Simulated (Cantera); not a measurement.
Source: NASA polynomial tables (part measured, part estimated), evaluated in Cantera. Values are per mole of reaction as written; species without (g) are pure solids or liquids, kept so even where they would boil at 1 bar.

2 NF3(g) + 2 B = N2(g) + 2 BF3(g)

| T (K) | ΔH° (kJ) | ΔS° (J/K) | ΔG° (kJ) | log10 K |
|---|---|---|---|---|
| 2473 | -2168.2 | 75.6 | -2355.2 | 49.75 |
| 2573 | -2172.1 | 74.1 | -2362.7 | 47.96 |
| 2673 | ___ | ___ | ___ | ___ |
| 2773 | ___ | ___ | ___ | ___ |
| 2873 | ___ | ___ | ___ | ___ |
| 2973 | ___ | ___ | ___ | ___ |

Some entries are withheld; supply them.


- 2673, ΔH° (kJ): -2175.9
- 2673, ΔS° (J/K): 72.6
- 2673, ΔG° (kJ): -2370.0
- 2673, log10 K: 46.31
- 2773, ΔH° (kJ): -2179.8
- 2773, ΔS° (J/K): 71.2
- 2773, ΔG° (kJ): -2377.2
- 2773, log10 K: 44.78
- 2873, ΔH° (kJ): -2183.7
- 2873, ΔS° (J/K): 69.8
- 2873, ΔG° (kJ): -2384.3
- 2873, log10 K: 43.35
- 2973, ΔH° (kJ): -2187.7
- 2973, ΔS° (J/K): 68.5
- 2973, ΔG° (kJ): -2391.2
- 2973, log10 K: 42.01
